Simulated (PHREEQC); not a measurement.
0.24 g of hydrous ferric oxide (600 m²/g; 0.2 weak and 0.005 strong sites per Fe, Dzombak-Morel constants, diffuse double layer) in 1 kg of water with 0.005 mol/kgw of an inert sodium salt and 5.2e-05 mol BaCl2, at 25 °C; the pH is set by adding NaOH or the inert anion's acid. Oxygen is held at 0.21 atm. No CO2 enters from the air. Precipitation was switched off in this run.

Base run: PHREEQC, ion-association model, wateq4f.dat. Each further column changes one thing. The table gives surface charge σ (C/m²).

```tsv
pH	base	background salt from 0.005 to 0.0005 mol/kgw	oxide from 0.24 to 1.2 g/kgw	0.0002 mol/kgw Ag2SO4 added
3	0.305	0.247	0.310	?
4.33	0.149	?	0.153	0.052
5	0.091	?	0.093	0.036
6.33	0.027	0.011	0.028	0.017
7.67	0.005	0.002	0.005	0.004
9	-0.008	?	-0.009	-0.009
9.67	-0.018	-0.007	-0.020	?
11	-0.066	?	-0.078	?
```

Q: What belongs in the gaps?

A: 
- 3, 0.0002 mol/kgw Ag2SO4 added: 0.095
- 4.33, background salt from 0.005 to 0.0005 mol/kgw: 0.080
- 5, background salt from 0.005 to 0.0005 mol/kgw: 0.043
- 9, background salt from 0.005 to 0.0005 mol/kgw: -0.003
- 9.67, 0.0002 mol/kgw Ag2SO4 added: -0.016
- 11, background salt from 0.005 to 0.0005 mol/kgw: -0.040
- 11, 0.0002 mol/kgw Ag2SO4 added: -0.032

The oxide is taken as insoluble; below pH 4 it would dissolve. In at least one series the solution becomes supersaturated in solids that the run did not let form, among them Barite, Cerargyrite.
